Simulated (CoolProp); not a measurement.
A single-stage vapour-compression cycle with acetone: evaporating at 301.15 K (dew point), condensing at 348.15 K (bubble point), superheat 2 K, subcooling 5 K, compressor efficiency 0.7, no pressure losses. Each further row changes one setting.

Values from CoolProp's reference Helmholtz-energy equation of state, Lemmon 2006. It is a short technical equation, of lower accuracy than the large ones.

| case | cooling COP | pressure ratio | discharge temperature (K) | refrigerating effect (kJ/kg) | volumetric capacity (kJ/m³) |
|---|---|---|---|---|---|
| as stated | [?] | 5.32 | 383.6 | 441 | 365 |
| evaporating temperature 306.15 K | 4.66 | [?] | 379.0 | 447 | [?] |
| condensing temperature 343.15 K | [?] | [?] | 376.1 | 452 | 374 |
| subcooling 10 K | 4.14 | 5.32 | 383.6 | 452 | 374 |
| superheat 12 K | [?] | 5.32 | 394.5 | 455 | 363 |
| compressor efficiency 0.6 | [?] | 5.32 | 394.5 | 441 | 365 |

Problem. Some entries are withheld; supply them.

Solution. 
- as stated, cooling COP: 4.04
- evaporating temperature 306.15 K, pressure ratio: 4.33
- evaporating temperature 306.15 K, volumetric capacity (kJ/m³): 448
- condensing temperature 343.15 K, cooling COP: 4.59
- condensing temperature 343.15 K, pressure ratio: 4.57
- superheat 12 K, cooling COP: 4.02
- compressor efficiency 0.6, cooling COP: 3.46
